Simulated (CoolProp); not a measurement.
The fluid at 298.15 K and 4.13 MPa flows at 5.7 m/s in a round tube of 20 mm bore and 0.25 µm roughness, fully developed (64/Re and Nu = 3.66 if laminar; Colebrook and Gnielinski if turbulent). The same conditions are run with several fluids, on thermodynamics alone (safety and materials aside).

Model: reference Helmholtz-energy equation of state of each fluid (R11: Jacobsen 1992; o-xylene: Zhou 2012; benzene: Thol 2012; R1234ze(E): Thol 2016; R245fa: Akasaka 2015), in CoolProp.

Question: Rank R11, o-xylene, benzene, R1234ze(E), R245fa by Reynolds number, highest first.

Answer: R1234ze(E) (666000), R11 (375000), R245fa (369000), benzene (160000), o-xylene (128000)

| fluid | Darcy friction factor | pressure drop (Pa/m) | heat-transfer coefficient (W/(m² K)) | mass flow (kg/h) |
|---|---|---|---|---|
| R11 | 0.0140 | 16900 | 6770 | 9590 |
| o-xylene | 0.0172 | 12300 | 5830 | 5670 |
| benzene | 0.0164 | 11700 | 6680 | 5650 |
| R1234ze(E) | 0.0127 | 12200 | 8650 | 7610 |
| R245fa | 0.0141 | 15400 | 8050 | 8710 |

Transport values come from each fluid's own correlations; those of R11, R1234ze(E), R245fa are estimates that may be off by 10 % or more.
